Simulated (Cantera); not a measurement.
A Cantera script and what it prints.

```python
import numpy as np
import cantera as ct

gas_names = """
    C CCL CCL2 CCL3 CCL4 CH CHCL CHCL3 CH2 CH2CL2 CH3 CH3CL CH4 C2 C2CL2 C2CL4 C2CL6 C2H C2HCL
    C2H2,acetylene C2H2,vinylidene C2H3,vinyl C2H4 C2H5 C2H6 C3 C3H3,propargyl C3H4,allene C3H4,propyne
    C3H4,cyclo- C3H5,allyl C3H6,propylene C3H6,cyclo- C3H7,n-propyl C3H7,i-propyl C3H8 C4 C4H2
    C4H4,1,3-cyclo- C4H6,butadiene C4H6,2-butyne C4H6,cyclo- C4H8,1-butene C4H8,cis2-buten
    C4H8,tr2-butene C4H8,isobutene C4H8,cyclo- C4H9,n-butyl C4H9,i-butyl C4H9,s-butyl C4H9,t-butyl
    C4H10,isobutane C4H10,n-butane C5 C5H6,1,3cyclo- C5H8,cyclo- C5H10,1-pentene C5H10,cyclo-
    C5H11,pentyl C5H11,t-pentyl C5H12,n-pentane C5H12,i-pentane CH3C(CH3)2CH3 C6H2 C6H5,phenyl C6H6
    C6H10,cyclo- C6H12,1-hexene C6H12,cyclo- C6H13,n-hexyl C7H7,benzyl C7H8 C7H14,1-heptene
    C7H15,n-heptyl C7H16,n-heptane C8H8,styrene C8H10,ethylbenz C8H16,1-octene C8H17,n-octyl
    C8H18,isooctane C8H18,n-octane C9H19,n-nonyl C10H8,naphthale C10H21,n-decyl C12H9,o-bipheny
    C12H10,bipheny CL CL2 H HCL H2 Si SiC SiC2 SiC4H12 SiCL SiCL2 SiCL3 SiCL4 SiH SiHCL3 SiH2 SiH2CL2
    SiH3 SiH3CL SiH4 Si2 Si2C Si3
""".split()
cond_names = """
    C(gr) C6H6(L) C7H8(L) C8H18(L),n-octa Si(cr) Si(L) SiC(b)
""".split()


def load(file, names, dense=False):
    # The tables refer to 1 bar. Condensed volumes are neglected.
    table = {s.name: s for s in ct.Species.list_from_file(file)}
    out = []
    for n in names:
        d = dict(table[n].input_data)
        d["thermo"] = dict(d["thermo"], **{"reference-pressure": 1e5})
        if dense:
            d["equation-of-state"] = {"model": "constant-volume", "density": "1e6 g/cm^3"}
        out.append(ct.Species.from_dict(d))
    return out


gas = ct.Solution(thermo="ideal-gas", species=load("nasa_gas.yaml", gas_names))
cond = {s.name: ct.Solution(thermo="fixed-stoichiometry", species=[s], name=s.name)
        for s in load("nasa_condensed.yaml", cond_names, dense=True)}
atoms = {
    'CH3SiCl3': {'C': 1, 'H': 3, 'Si': 1, 'CL': 3},
    'C2H2': {'C': 2, 'H': 2},
    'H2': {'H': 2},
}
top_T = {'C(gr)': 4500, 'SiC(b)': 3050}  # K; cautious upper limits of use, not melting points


def equilibrate(T, P, feed):
    n = {}
    for name, mol in feed.items():
        for a, k in atoms[name].items():
            n[a] = n.get(a, 0.0) + k * mol
    gas.TPX = T, P, n
    mass = sum(n.values()) * gas.mean_molecular_weight
    gas.equilibrate("TP")
    valid = [c for c in cond.values() if c.min_temp <= T <= top_T.get(c.name, c.max_temp)]
    mix = ct.Mixture([(gas, mass / gas.mean_molecular_weight)] + [(c, 0.0) for c in valid])
    mix.T, mix.P = T, P
    mix.equilibrate("TP", solver="gibbs", rtol=1e-10, max_steps=50000)
    return mix


results = []
feed = {'CH3SiCl3': 1, 'C2H2': 0.011, 'H2': 3.2}  # mol
P = 220  # Pa
for T in [1600, 1700, 1800, 1900, 2000, 2100, 2200, 2300, 2400, 2500, 2600]:
    mix = equilibrate(T, P, feed)
    results.append((T, P, feed, dict(zip(mix.species_names, mix.species_moles))))

top = {s: max(r[3][s] / sum(r[3][g] for g in gas_names) for r in results) for s in gas_names}
cols = sorted((s for s in top if top[s] > 0.001), key=lambda s: -top[s])[:8]
seen = [c for c in cond_names if any(r[3].get(c, 0) > 1e-12 for r in results)]
print("log10 of partial pressures in bar; condensed amounts in mol")
print(f"{'T/K':>10s}" + "".join(f"{s[:9]:>10s}" for s in cols + seen))
for T, P, feed, n in results:
    ng = sum(n[g] for g in gas_names)
    print(f"{T:10.4g}" + "".join(f"{np.log10(max(n[s] / ng * P / 1e5, 1e-99)):10.3f}" for s in cols)
          + "".join(f"{n.get(c, 0):10.4g}" for c in seen))
```

It prints:

```
log10 of partial pressures in bar; condensed amounts in mol
       T/K        H2       HCL         H        CL        Si     SiCL2      SiC2      SiCL     C(gr)    SiC(b)
      1600    -2.932    -3.002    -5.731    -5.903    -8.989    -4.513   -11.399    -8.009    0.1124    0.9094
      1700    -2.929    -3.013    -5.296    -5.490    -7.997    -4.373   -10.103    -7.336    0.1444    0.8771
      1800    -2.926    -3.028    -4.909    -5.127    -7.116    -4.258    -8.953    -6.744    0.1803    0.8405
      1900    -2.925    -3.047    -4.563    -4.807    -6.329    -4.167    -7.926    -6.221    0.2185    0.8008
      2000    -2.928    -3.072    -4.253    -4.525    -5.622    -4.098    -7.005    -5.757    0.2604    0.7556
      2100    -2.938    -3.107    -3.976    -4.277    -4.983    -4.053    -6.174    -5.347    0.3181    0.6888
      2200    -2.965    -3.160    -3.732    -4.065    -4.403    -4.039    -5.420    -4.988    0.4391    0.5349
      2300    -3.026    -3.252    -3.527    -3.896    -3.874    -4.077    -4.734    -4.686    0.7916   0.03775
      2400    -3.107    -3.298    -3.352    -3.690    -3.787    -4.409    -4.503    -4.757    0.7169         0
      2500    -3.203    -3.391    -3.201    -3.540    -3.777    -4.864    -4.363    -4.933    0.5849         0
      2600    -3.323    -3.534    -3.077    -3.442    -3.809    -5.408    -4.276    -5.178    0.4223         0
```

Equilibrium computed with Cantera from the NASA thermochemical tables; the gas is ideal and each condensed phase is pure. The feed counts by its element totals alone. The tables' values for SiCl, SiCl3 are old estimates; treat these amounts as uncertain. Gases not in the tables: Si2H6 and higher silanes.
